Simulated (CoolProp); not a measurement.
The fluid at 292.35 K and 0.761 MPa flows at 1.4 m/s in a round tube of 50 mm bore and 1.5 µm roughness, fully developed (64/Re and Nu = 3.66 if laminar; Colebrook and Gnielinski if turbulent). The same conditions are run with several fluids, on thermodynamics alone (safety and materials aside).

Model: reference Helmholtz-energy equation of state of each fluid (CHF3 (R23): Penoncello 2003; oxygen: Schmidt 1985; sulfur hexafluoride: Guder 2009; dry air: Lemmon 2000; R13: Platzer 1990), in CoolProp. The equations of Platzer and Polt are older, rougher fits. Blends and air are pseudo-pure fits.

```json
[
 {"fluid": "CHF3 (R23)", "Reynolds number": "…", "Darcy friction factor": "0.0178", "pressure drop (Pa/m)": "…", "heat-transfer coefficient (W/(m² K))": "61.9", "mass flow (kg/h)": "232"},
 {"fluid": "oxygen", "Reynolds number": "34600", "Darcy friction factor": "0.0228", "pressure drop (Pa/m)": "…", "heat-transfer coefficient (W/(m² K))": "…", "mass flow (kg/h)": "99.7"},
 {"fluid": "sulfur hexafluoride", "Reynolds number": "234000", "Darcy friction factor": "0.0154", "pressure drop (Pa/m)": "…", "heat-transfer coefficient (W/(m² K))": "103", "mass flow (kg/h)": "501"},
 {"fluid": "dry air", "Reynolds number": "…", "Darcy friction factor": "0.0228", "pressure drop (Pa/m)": "4.06", "heat-transfer coefficient (W/(m² K))": "41.5", "mass flow (kg/h)": "90.0"},
 {"fluid": "R13", "Reynolds number": "175000", "Darcy friction factor": "…", "pressure drop (Pa/m)": "11.3", "heat-transfer coefficient (W/(m² K))": "75.2", "mass flow (kg/h)": "351"}
]
```

Question: Fill in the missing entries.

Answer: 
- CHF3 (R23), Reynolds number: 112000
- CHF3 (R23), pressure drop (Pa/m): 8.15
- oxygen, pressure drop (Pa/m): 4.50
- oxygen, heat-transfer coefficient (W/(m² K)): 41.8
- sulfur hexafluoride, pressure drop (Pa/m): 15.3
- dry air, Reynolds number: 34800
- R13, Darcy friction factor: 0.0163

Transport values come from each fluid's own correlations; those of R13 are estimates that may be off by 10 % or more.
